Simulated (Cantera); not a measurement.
Standard-state values (1 bar) from the NASA 1993 polynomials, evaluated with Cantera. Values are per mole of reaction as written; species without (g) are pure solids or liquids, kept so even where they would boil at 1 bar.

### Question
Between 1148 and 1523 K, where is each reaction favourable under standard conditions?
- 2 CrN + H2O2(g) = Cr2N + 2 H(g) + NO2(g)

### Answer
- 2 CrN + H2O2(g) = Cr2N + 2 H(g) + NO2(g): ΔG° is 449 kJ at 1148 K and 357 kJ at 1523 K; it stays positive (K < 1). ΔH° is 734 kJ and ΔS° 248 J/K at 1523 K.
